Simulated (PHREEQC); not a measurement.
0.08 g of hydrous ferric oxide (600 m²/g; 0.2 weak and 0.005 strong sites per Fe, Dzombak-Morel constants, diffuse double layer) in 1 kg of water with 0.3 mol/kgw of an inert sodium salt and 0.00023 mol/kgw CdCl2, 1.9e-06 mol/kgw NiCl2 and 0.00047 mol/kgw Na2SO4, at 25 °C; the pH is set by adding NaOH or the inert anion's acid. Oxygen is held at 0.21 atm. The system is closed to CO2. Nothing may precipitate in this run.

All values are PHREEQC results (ion-association model, wateq4f.dat), not measurements.

```
pH    Cd sorbed (%)  Ni sorbed (%)  S sorbed (%)  surface charge σ (C/m²)  surface potential ψ (mV)
----  -------------  -------------  ------------  -----------------------  ------------------------
3               0.0            0.0           9.4                    0.192                        93
3.5             0.0            0.0           9.4                    0.190                        93
4               0.0            0.0           [?]                    0.188                        92
4.5             0.0            0.0           8.7                      [?]                        91
5               0.2            0.1           7.6                      [?]                        87
5.5             0.8            0.7           5.8                    0.150                        81
6               1.8            1.7           3.6                    0.124                        73
6.5             2.9            4.2           1.7                    0.096                        61
7               7.6           14.9           0.7                    0.072                        49
7.5            18.9           36.1           [?]                    0.062                        44
8              31.1            [?]           0.2                    0.061                        44
8.5            39.4           61.9           0.1                    0.061                        43
9              43.5           65.1           0.0                    0.060                        43
9.5            45.0           61.6           0.0                    0.058                        42
10             45.1            [?]           0.0                    0.053                        39
10.5           44.0           13.7           0.0                    0.039                        29
11             41.5            4.3           0.0                    0.014                        11
```

What belongs in the gaps?


- 4, S sorbed (%): 9.2
- 4.5, surface charge σ (C/m²): 0.183
- 5, surface charge σ (C/m²): 0.170
- 7.5, S sorbed (%): 0.4
- 8, Ni sorbed (%): 52.9
- 10, Ni sorbed (%): 40.2

Along this series the solution becomes supersaturated in solids that the run did not let form, among them Cd(OH)2, Ni(OH)2. Complexes and solids missing from the database can't appear. The oxide is taken as insoluble; below pH 4 it would dissolve.
